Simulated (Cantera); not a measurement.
Feed: 1 mol SiC, 0.011 mol O₂, 31 mol H₂.

Points: T (K) = 1650, 1700, 1750, 1800, 1850, 1900, 1950, 2000, 2050, 2100, 2150; P (Pa) = 0.1, 1.5, 22, 320, 4600, 68000, 1e+06.

Cantera's Mixture.equilibrate('TP', solver="vcs", rtol=1e-11, max_steps=5000) on the NASA tables stopped like this:

```
ERROR: FAILURE its = 5001!

*******************************************************************************
CanteraError thrown by MultiPhase::equilibrate:
VCS solver failed. Return code: -1
*******************************************************************************
```

**Question.** What got this run through?

**Answer.** Several could match; the one computed here: The failure is numerical, not chemical. The same input converged with solver="gibbs", rtol=1e-10, max_steps=50000, and the result passed a check of the equilibrium conditions:
```
   1650        0.1  C(gr) + SiC(b)
   1700        0.1  C(gr) + SiC(b)
   1750        0.1  C(gr)
   1800        0.1  C(gr)
   1850        0.1  C(gr)
   1900        0.1  C(gr)
   1950        0.1  C(gr)
   2000        0.1  C(gr)
   2050        0.1  C(gr)
   2100        0.1  C(gr)
   2150        0.1  C(gr)
   1650        1.5  SiC(b)
   1700        1.5  SiC(b)
   1750        1.5  C(gr) + SiC(b)
   1800        1.5  C(gr) + SiC(b)
   1850        1.5  C(gr) + SiC(b)
   1900        1.5  C(gr)
   1950        1.5  C(gr)
   2000        1.5  C(gr)
   2050        1.5  C(gr)
   2100        1.5  C(gr)
   2150        1.5  C(gr)
   1650         22  SiC(b)
   1700         22  SiC(b)
   1750         22  SiC(b)
   1800         22  SiC(b)
   1850         22  SiC(b)
   1900         22  C(gr) + SiC(b)
   1950         22  C(gr) + SiC(b)
   2000         22  C(gr) + SiC(b)
   2050         22  C(gr) + SiC(b)
   2100         22  C(gr)
   2150         22  C(gr)
   1650        320  SiC(b)
   1700        320  SiC(b)
   1750        320  SiC(b)
   1800        320  SiC(b)
   1850        320  SiC(b)
   1900        320  SiC(b)
   1950        320  SiC(b)
   2000        320  SiC(b)
   2050        320  SiC(b)
   2100        320  SiC(b)
   2150        320  C(gr) + SiC(b)
   1650       4600  SiC(b)
   1700       4600  SiC(b)
   1750       4600  SiC(b)
   1800       4600  SiC(b)
   1850       4600  SiC(b)
   1900       4600  SiC(b)
   1950       4600  SiC(b)
   2000       4600  SiC(b)
   2050       4600  SiC(b)
   2100       4600  SiC(b)
   2150       4600  SiC(b)
   1650    6.8e+04  SiC(b)
   1700    6.8e+04  SiC(b)
   1750    6.8e+04  SiC(b)
   1800    6.8e+04  SiC(b)
   1850    6.8e+04  SiC(b)
   1900    6.8e+04  SiC(b)
   1950    6.8e+04  SiC(b)
   2000    6.8e+04  SiC(b)
   2050    6.8e+04  SiC(b)
   2100    6.8e+04  SiC(b)
   2150    6.8e+04  SiC(b)
   1650      1e+06  SiC(b) + SiO2(hqz)
   1700      1e+06  SiC(b)
   1750      1e+06  SiC(b)
   1800      1e+06  SiC(b)
   1850      1e+06  SiC(b)
   1900      1e+06  SiC(b)
   1950      1e+06  SiC(b)
   2000      1e+06  SiC(b)
   2050      1e+06  SiC(b)
   2100      1e+06  SiC(b)
   2150      1e+06  SiC(b)
```

The gas is ideal and each condensed phase is pure. Mutual solubility and eutectic melting of coexisting phases are not modelled. The tables hold silica as quartz up to 1696 K and as liquid above; real silica turns to tridymite and cristobalite and melts near 1996 K.
